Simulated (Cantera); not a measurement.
Standard-state values (1 bar) from the NASA 1993 polynomials, evaluated with Cantera. Values are per mole of reaction as written; species without (g) are pure solids or liquids, kept so even where they would boil at 1 bar. TiO, VO: taken at fixed stoichiometry.

Question: Between 498 and 598 K, where is each reaction favourable under standard conditions?
- 2 Hg + O2(g) → 2 HgO
- 2 Ti + O2(g) → 2 TiO
- 2 V + O2(g) → 2 VO

Answer: 
- 2 Hg + O2(g) → 2 HgO: ΔG° is -74 kJ at 498 K and -53 kJ at 598 K; it stays negative (K > 1). ΔH° is -177 kJ and ΔS° -208 J/K at 598 K.
- 2 Ti + O2(g) → 2 TiO: ΔG° is -987 kJ at 498 K and -968 kJ at 598 K; it stays negative (K > 1). ΔH° is -1083 kJ and ΔS° -192 J/K at 598 K.
- 2 V + O2(g) → 2 VO: ΔG° is -772 kJ at 498 K and -755 kJ at 598 K; it stays negative (K > 1). ΔH° is -858 kJ and ΔS° -173 J/K at 598 K.
